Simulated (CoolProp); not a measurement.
A single-stage vapour-compression cycle with the fluid: evaporating at 288.15 K (dew point), condensing at 347.15 K (bubble point), superheat 0 K, subcooling 0 K, compressor efficiency 0.7, no pressure losses. The same conditions are run with several fluids, on thermodynamics alone (safety and materials aside).

Values from CoolProp's reference Helmholtz-energy equation of state of each fluid (R1234ze(Z): Akasaka 2019; R1234yf: Lemmon 2022; R152A: Outcalt 1996; cis-2-butene: Lemmon 2005; R236EA: Rui 2013; isobutane: Bücker 2006).

Question: Rank R1234ze(Z), R1234yf, R152A, cis-2-butene, R236EA, isobutane by cooling COP, highest first.

Answer: cis-2-butene (2.61), R1234ze(Z) (2.54), R152A (2.40), isobutane (2.29), R236EA (2.24), R1234yf (1.78)

```tsv
fluid	pressure ratio	discharge temperature (K)	refrigerating effect (kJ/kg)	volumetric capacity (kJ/m³)
R1234ze(Z)	5.99	360.6	133	832
R1234yf	4.36	352.7	63.5	1790
R152A	4.70	375.5	177	2420
cis-2-butene	5.31	364.1	264	999
R236EA	6.04	347.2	84.0	810
isobutane	4.58	349.7	187	1280
```

The compression ends wet for: R236EA.
